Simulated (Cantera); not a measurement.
Standard-state values (1 bar) from the NASA 1993 polynomials, evaluated with Cantera. Values are per mole of reaction as written; species without (g) are pure solids or liquids, kept so even where they would boil at 1 bar.

N2(g) + Ba(OH)2 = N2O(g) + Ba + H2O(g), with ΔH° = 786.0 kJ and ΔS° = 172.3 J/K at 300 K.

Question: How far is the shortcut ΔG° ≈ ΔH°(300 K) − T·ΔS°(300 K) from the full temperature-dependent value at 500, 650, 800, 950, 1100, 1250, 1400, 1550, 1700 K?

Answer: 
```csv
T (K),shortcut (kJ),full (kJ),difference (kJ),difference in log10 K,condensed phases
500,699.9,701.7,-1.9,0.19,"Ba(OH)2(s), Ba(s)"
650,674.0,679.2,-5.2,0.42,"Ba(OH)2(s), Ba(s)"
800,648.2,661.0,-12.8,0.84,"Ba(OH)2(l), Ba(s)"
950,622.4,644.8,-22.4,1.23,"Ba(OH)2(l), Ba(s)"
1100,596.5,628.7,-32.2,1.53,"Ba(OH)2(l), Ba(l)"
1250,570.7,613.0,-42.3,1.77,"Ba(OH)2(l), Ba(l)"
1400,544.8,597.9,-53.1,1.98,"Ba(OH)2(l), Ba(l)"
1550,519.0,583.3,-64.3,2.17,"Ba(OH)2(l), Ba(l)"
1700,493.2,569.0,-75.9,2.33,"Ba(OH)2(l), Ba(l)"
```
The shortcut ignores heat capacities and the phase changes listed.
